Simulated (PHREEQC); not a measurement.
Synthetic water in mg/L, 20 °C, pH 6.46, pe -0.6: Na 523; K 205; Ca 245; Mg 86.9; Cl 245; S(6) as SO4 1070; Alkalinity as HCO3 1130; Ba 2.75; N(-3) as NH4 7.29; Mn(2) 0.612.

Valence states are taken as typed.

All values are PHREEQC results (ion-association model, phreeqc.dat), not measurements.

No solid was allowed to form.

Problem. Order these Ca species by the share of Ca that they hold, largest first: CaSO4, Ca+2, CaHCO3+.

Solution. Ca+2 (72 %), CaSO4 (21 %), CaHCO3+ (6.8 %)

The pH is 6.46 and the ionic strength 0.0575 mol/kgw. Examples of supersaturated solids here: Barite. Others may be too.
